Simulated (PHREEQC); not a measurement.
Part of a PHREEQC output (ion-association model, phreeqc.dat) (species under 1e-09 mol/kgw left out):

```
Initial solution 1.

-----------------------------Solution composition------------------------------

	Elements           Molality       Moles

	Cl                6.800e-05   6.800e-05
	Cu(2)             3.700e-02   3.700e-02
	N(5)              7.400e-02   7.400e-02
	Na                6.800e-05   6.800e-05

----------------------------Description of solution----------------------------

                                       pH  =   4.133      Charge balance
                                       pe  =   4.000
    Specific Conductance (µS/cm,  50°C)  = 11563
                        Density (g/cm³)  =   0.99355
                               Volume (L)  =   1.01348
                        Activity of water  =   0.998
                 Ionic strength (mol/kgw)  =   1.110e-01
                       Mass of water (kg)  =   1.000e+00
                 Total alkalinity (eq/kg)  =  -1.022e-15
                       Temperature (°C)  =  50.00
                  Electrical balance (eq)  =   3.902e-12
 Percent error, 100*(Cat-|An|)/(Cat+|An|)  =   0.00
                               Iterations  =   7
                                  Total H  = 1.110126e+02
                                  Total O  = 5.572831e+01

----------------------------Distribution of species----------------------------

                                               Log       Log       Log    mole V
   Species          Molality    Activity  Molality  Activity     Gamma  cm³/mol

   H+              9.033e-05   7.356e-05    -4.044    -4.133    -0.089      0.00
   H2O             5.551e+01   9.981e-01     1.744    -0.001     0.000     18.23
Cl            6.800e-05
   Cl-             6.103e-05   4.575e-05    -4.214    -4.340    -0.125     18.58
   CuCl+           6.974e-06   5.249e-06    -5.157    -5.280    -0.123     -3.68
Cu(2)         3.700e-02
   Cu+2            3.690e-02   1.378e-02    -1.433    -1.861    -0.428    -26.26
   Cu2(OH)2+2      4.387e-05   1.510e-05    -4.358    -4.821    -0.463     (0)
   CuCl+           6.974e-06   5.249e-06    -5.157    -5.280    -0.123     -3.68
   CuOH+           2.484e-06   1.869e-06    -5.605    -5.728    -0.123     (0)
   Cu(OH)2         5.165e-08   5.299e-08    -7.287    -7.276     0.011     (0)
N(5)          7.400e-02
   NO3-            7.400e-02   5.440e-02    -1.131    -1.264    -0.134     31.50
Na            6.800e-05
   Na+             6.800e-05   5.236e-05    -4.167    -4.281    -0.114     -0.14

------------------------------Saturation indices-------------------------------

  Phase               SI** log IAP   log K(323 K,   1 atm)

  H2(g)           -16.38    -19.52   -3.14  H2
  H2O(g)           -0.92     -0.00    0.92  H2O
  Halite          -10.21     -8.62    1.59  NaCl
  O2(g)           -42.87    -45.90   -3.03  O2

**For a gas, SI = log10(fugacity). Fugacity = pressure * phi / 1 atm.
  For ideal gases, phi = 1.
```

**Question.** What share of the Cl does its main species hold, and what mean charge does dissolved Cl carry?

**Answer.** Cl- holds 90 % of the Cl; over all its species the charge per Cl is -0.79.

Precipitation was switched off in this run. Constants without temperature data keep their 25 °C values here. Rows of some solids may be left out of the saturation table. The pe isn't typed and stays at its default of 4, so the indices of metals, sulfur and redox gases mean little. Solids whose constants lack an enthalpy keep their 25 °C log K in the table.
